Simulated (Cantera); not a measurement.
A perfectly stirred reactor is fed with 10.6 % C2H4, 18.7 % O2, 70.6 % N2, at 0.880 bar; it is adiabatic with a 575 K inlet, and is followed from long to short residence time, starting on the burning branch (τ in s: 0.033, 0.015, 0.0064, 0.0028, 0.0012, 0.00055, 0.00024, 0.00011, 4.7e-05, 2.1e-05, 9e-06).

Detailed kinetics in Cantera: GRI-Mech 3.0 (53 species, 325 reactions). GRI-Mech 3.0 was tuned for natural gas; its chemistry of ethylene as a main component is partial and can be far from experiment.

### Question
Predict: blow-out, bracketed by the residence times tried; x(C2H4) at τ = 33.0 ms; x(O2) at τ = 33.0 ms; x(HCO) at τ = 33.0 ms; x(NO2) at τ = 33.0 ms; x(CH2CO) at τ = 33.0 ms; x(C2H4) at τ = 0.550 ms; x(O2) at τ = 0.550 ms; x(HCO) at τ = 0.550 ms; x(NO2) at τ = 0.550 ms; x(CH2CO) at τ = 0.550 ms.

### Answer
| Item | Result |
|---|---|
| blow-out, bracketed by the residence times tried | burning at 47.0 µs, out at 21.0 µs |
| x(C2H4) at τ = 33.0 ms | 5.03e-6 |
| x(O2) at τ = 33.0 ms | 8.78e-5 |
| x(HCO) at τ = 33.0 ms | 2.58e-7 |
| x(NO2) at τ = 33.0 ms | 1.82e-9 |
| x(CH2CO) at τ = 33.0 ms | 1.52e-6 |
| x(C2H4) at τ = 0.550 ms | 0.000178 |
| x(O2) at τ = 0.550 ms | 0.00204 |
| x(HCO) at τ = 0.550 ms | 5.34e-6 |
| x(NO2) at τ = 0.550 ms | 2.30e-9 |
| x(CH2CO) at τ = 0.550 ms | 3.06e-5 |
